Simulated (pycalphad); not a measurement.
Computed with pycalphad from the COST 507 light-alloy database (1999), at 1 atm. These are 1990s assessments: newer ones move some temperatures and phases.

Molar enthalpy of Al-0.81Si-0.29C (at.%) in equilibrium (SER reference):

```json
[
 {"T (K)": "1850", "H (kJ/mol)": "58.48", "phases": "LIQUID"},
 {"T (K)": "1825", "H (kJ/mol)": "57.69", "phases": "LIQUID"},
 {"T (K)": "1800", "H (kJ/mol)": "56.90", "phases": "LIQUID"},
 {"T (K)": "1775", "H (kJ/mol)": "56.06", "phases": "LIQUID + AL4C3"},
 {"T (K)": "1700", "H (kJ/mol)": "53.32", "phases": "LIQUID + AL4C3"},
 {"T (K)": "1625", "H (kJ/mol)": "50.77", "phases": "LIQUID + AL4C3"},
 {"T (K)": "1550", "H (kJ/mol)": "48.31", "phases": "LIQUID + AL4C3"},
 {"T (K)": "1475", "H (kJ/mol)": "45.90", "phases": "LIQUID + AL4C3"},
 {"T (K)": "1400", "H (kJ/mol)": "43.51", "phases": "LIQUID + AL4C3"},
 {"T (K)": "1325", "H (kJ/mol)": "41.13", "phases": "LIQUID + AL4C3"},
 {"T (K)": "1250", "H (kJ/mol)": "38.75", "phases": "LIQUID + AL4C3"},
 {"T (K)": "1175", "H (kJ/mol)": "36.37", "phases": "LIQUID + AL4C3"},
 {"T (K)": "1100", "H (kJ/mol)": "34.00", "phases": "LIQUID + AL4C3"},
 {"T (K)": "1025", "H (kJ/mol)": "31.62", "phases": "LIQUID + AL4C3"},
 {"T (K)": "950", "H (kJ/mol)": "29.25", "phases": "LIQUID + AL4C3"},
 {"T (K)": "875", "H (kJ/mol)": "16.29", "phases": "FCC_A1 + AL8SIC7"},
 {"T (K)": "850", "H (kJ/mol)": "15.49", "phases": "FCC_A1 + AL8SIC7"},
 {"T (K)": "800", "H (kJ/mol)": "13.92", "phases": "FCC_A1 + AL4SIC4"},
 {"T (K)": "725", "H (kJ/mol)": "11.53", "phases": "FCC_A1 + AL4SIC4 + DIAMOND_A4"},
 {"T (K)": "650", "H (kJ/mol)": "9.21", "phases": "FCC_A1 + AL8SIC7 + DIAMOND_A4"},
 {"T (K)": "575", "H (kJ/mol)": "7.03", "phases": "FCC_A1 + DIAMOND_A4 + AL8SIC7"},
 {"T (K)": "500", "H (kJ/mol)": "4.96", "phases": "FCC_A1 + DIAMOND_A4 + AL8SIC7"}
]
```

Cooling from 1800 K to 875 K, across the freezing range, releases 40.6 kJ/mol, or 1510 J/g. The slope is 32 J/(mol K) in the liquid and 32 J/(mol K) just below the solidus, where it includes any heat of precipitation. Liquidus 1782 K, solidus 889 K. Changes were sought between steps of 25 K, so a narrower field can be missed.

Database names, with the compositions (at.%) that they take in these runs: AL4C3: Al 57 C 43; AL8SIC7: Al 50 C 44 Si 6; AL4SIC4: Al 44 C 44 Si 11. FCC_A1 is fcc; DIAMOND_A4 is diamond (Si).
